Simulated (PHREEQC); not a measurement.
**Alkaline etch or developer (model solution)**

A solution holds 1.4 mmol/kgw LiOH, 0.37 mmol/kgw Na2SiO3 and 0.34 mmol/kgw K2CO3, at 25 °C. Closed to the air; pH follows from the charge balance.

Model: ion-association model, phreeqc.dat, run in PHREEQC.

**Question.** Give the saturation index SI = log(IAP/K) of SiO2(a) (SiO2), Quartz (SiO2), Chalcedony (SiO2), before anything precipitates. Which could form?

**Answer.** SiO2(a) -2.16; Quartz -0.89; Chalcedony -1.32. All of them are undersaturated. (pH 11.23.)
